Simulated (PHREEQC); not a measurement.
PHREEQC input (ion-association model, wateq4f.dat):

```
SOLUTION_SPECIES
  PO4-3 + 3H+ = H3PO4  # constants of phreeqc.dat
    -log_k 21.721
    -delta_h -10.1 kJ
SOLUTION 1
  temp 25
  units mol/kgw
  pH 7 charge
  B 0.018
  P 0.00088
  K 0.02876
  Cl 0.027
END
```

Output (species under 1e-12 mol/kgw left out):

```
Initial solution 1.

-----------------------------Solution composition------------------------------

	Elements           Molality       Moles

	B                 1.800e-02   1.800e-02
	Cl                2.700e-02   2.700e-02
	K                 2.876e-02   2.876e-02
	P                 8.800e-04   8.800e-04

----------------------------Description of solution----------------------------

                                       pH  =   7.343      Charge balance
                                       pe  =   4.000
                        Activity of water  =   0.999
                 Ionic strength (mol/kgw)  =   2.934e-02
                       Mass of water (kg)  =   1.000e+00
                 Total alkalinity (eq/kg)  =   8.800e-04
                       Temperature (°C)  =  25.00
                  Electrical balance (eq)  =   8.191e-17
 Percent error, 100*(Cat-|An|)/(Cat+|An|)  =   0.00
                               Iterations  =   8
                                  Total H  = 1.110673e+02
                                  Total O  = 5.556374e+01

----------------------------Distribution of species----------------------------

                                               Log       Log       Log    mole V
   Species          Molality    Activity  Molality  Activity     Gamma  cm³/mol

   OH-             2.604e-07   2.201e-07    -6.584    -6.657    -0.073     (0)
   H+              5.191e-08   4.542e-08    -7.285    -7.343    -0.058      0.00
   H2O             5.551e+01   9.987e-01     1.744    -0.001     0.000     18.07
B             1.800e-02
   H3BO3           1.773e-02   1.785e-02    -1.751    -1.748     0.003     (0)
   H2BO3-          2.697e-04   2.261e-04    -3.569    -3.646    -0.077     (0)
Cl            2.700e-02
   Cl-             2.700e-02   2.285e-02    -1.569    -1.641    -0.073     (0)
K             2.876e-02
   K+              2.874e-02   2.432e-02    -1.541    -1.614    -0.073     (0)
   KHPO4-          1.750e-05   1.500e-05    -4.757    -4.824    -0.067     (0)
P             8.800e-04
   HPO4-2          5.925e-04   3.162e-04    -3.227    -3.500    -0.273     (0)
   H2PO4-          2.700e-04   2.314e-04    -3.569    -3.636    -0.067     (0)
   KHPO4-          1.750e-05   1.500e-05    -4.757    -4.824    -0.067     (0)
   PO4-3           1.289e-08   3.138e-09    -7.890    -8.503    -0.614     (0)
   H3PO4           1.537e-09   1.547e-09    -8.813    -8.810     0.003     (0)

------------------------------Saturation indices-------------------------------

  Phase               SI** log IAP   log K(298 K,   1 atm)

  H2(g)           -22.69    -25.84   -3.15  H2
  H2O(g)           -1.51     -0.00    1.51  H2O
  O2(g)           -37.82    -40.71   -2.89  O2

**For a gas, SI = log10(fugacity). Fugacity = pressure * phi / 1 atm.
  For ideal gases, phi = 1.
```

This is a speciation only: nothing precipitates in the calculation. H3PO4, which wateq4f.dat lacks, is added to it with the constant of phreeqc.dat. Rows of some solids may be left out of the saturation table. The pe isn't typed and stays at its default of 4, so the indices of metals, sulfur and redox gases mean little.
